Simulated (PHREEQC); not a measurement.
PHREEQC input (ion-association model, wateq4f.dat):

```
SOLUTION 1
  temp 25
  units mol/kgw
  pH 7 charge
  S(6) 0.065
  Na 0.345
  C(4) 0.14
  Cl 0.00026
  Li 0.00026
END
```

Output:

```
Initial solution 1.

-----------------------------Solution composition------------------------------

	Elements           Molality       Moles

	C(4)              1.400e-01   1.400e-01
	Cl                2.600e-04   2.600e-04
	Li                2.600e-04   2.600e-04
	Na                3.450e-01   3.450e-01
	S(6)              6.500e-02   6.500e-02

----------------------------Description of solution----------------------------

                                       pH  =   9.606      Charge balance
                                       pe  =   4.000
                        Activity of water  =   0.992
                 Ionic strength (mol/kgw)  =   3.622e-01
                       Mass of water (kg)  =   1.000e+00
                 Total alkalinity (eq/kg)  =   2.150e-01
                       Total CO2 (mol/kg)  =   1.400e-01
                       Temperature (°C)  =  25.00
                  Electrical balance (eq)  =  -1.381e-13
 Percent error, 100*(Cat-|An|)/(Cat+|An|)  =  -0.00
                               Iterations  =   7
                                  Total H  = 1.110775e+02
                                  Total O  = 5.618626e+01

----------------------------Distribution of species----------------------------

                                               Log       Log       Log    mole V
   Species          Molality    Activity  Molality  Activity     Gamma  cm³/mol

   OH-             6.082e-05   4.005e-05    -4.216    -4.397    -0.181     (0)
   H+              3.197e-10   2.479e-10    -9.495    -9.606    -0.110      0.00
   H2O             5.551e+01   9.917e-01     1.744    -0.004     0.000     18.07
C(4)          1.400e-01
   HCO3-           6.053e-02   4.300e-02    -1.218    -1.367    -0.148     (0)
   NaCO3-          4.303e-02   3.057e-02    -1.366    -1.515    -0.148     (0)
   CO3-2           3.193e-02   8.136e-03    -1.496    -2.090    -0.594     (0)
   NaHCO3          4.489e-03   4.880e-03    -2.348    -2.312     0.036     (0)
   CO2             2.223e-05   2.417e-05    -4.653    -4.617     0.036     (0)
Cl            2.600e-04
   Cl-             2.600e-04   1.734e-04    -3.585    -3.761    -0.176     (0)
H(0)          8.004e-31
   H2              4.002e-31   4.350e-31   -30.398   -30.362     0.036     (0)
Li            2.600e-04
   Li+             2.473e-04   1.790e-04    -3.607    -3.747    -0.140     (0)
   LiSO4-          1.269e-05   8.895e-06    -4.897    -5.051    -0.154     (0)
Na            3.450e-01
   Na+             2.813e-01   2.018e-01    -0.551    -0.695    -0.144     (0)
   NaCO3-          4.303e-02   3.057e-02    -1.366    -1.515    -0.148     (0)
   NaSO4-          1.621e-02   1.151e-02    -1.790    -1.939    -0.148     (0)
   NaHCO3          4.489e-03   4.880e-03    -2.348    -2.312     0.036     (0)
O(0)          3.987e-32
   O2              1.993e-32   2.167e-32   -31.700   -31.664     0.036     (0)
S(6)          6.500e-02
   SO4-2           4.878e-02   1.138e-02    -1.312    -1.944    -0.632     (0)
   NaSO4-          1.621e-02   1.151e-02    -1.790    -1.939    -0.148     (0)
   LiSO4-          1.269e-05   8.895e-06    -4.897    -5.051    -0.154     (0)
   HSO4-           3.988e-10   2.744e-10    -9.399    -9.562    -0.162     (0)

------------------------------Saturation indices-------------------------------

  Phase               SI** log IAP   log K(298 K,   1 atm)

  CO2(g)           -3.15     -4.62   -1.47  CO2
  H2(g)           -27.21    -30.36   -3.15  H2
  H2O(g)           -1.51     -0.00    1.51  H2O
  Halite           -6.04     -4.46    1.58  NaCl
  Mirabilite       -2.26     -3.37   -1.11  Na2SO4:10H2O
  Nahcolite        -1.51     -2.06   -0.55  NaHCO3
  Natron           -2.20     -3.52   -1.31  Na2CO3:10H2O
  O2(g)           -28.77    -31.66   -2.89  O2
  Thenardite       -3.15     -3.33   -0.18  Na2SO4
  Thermonatrite    -3.61     -3.48    0.12  Na2CO3:H2O
  Trona            -4.75     -5.55   -0.80  NaHCO3:Na2CO3:2H2O

**For a gas, SI = log10(fugacity). Fugacity = pressure * phi / 1 atm.
  For ideal gases, phi = 1.
```

No solid was allowed to form. Rows of some solids may be left out of the saturation table. The pe isn't typed and stays at its default of 4, so the indices of metals, sulfur and redox gases mean little.
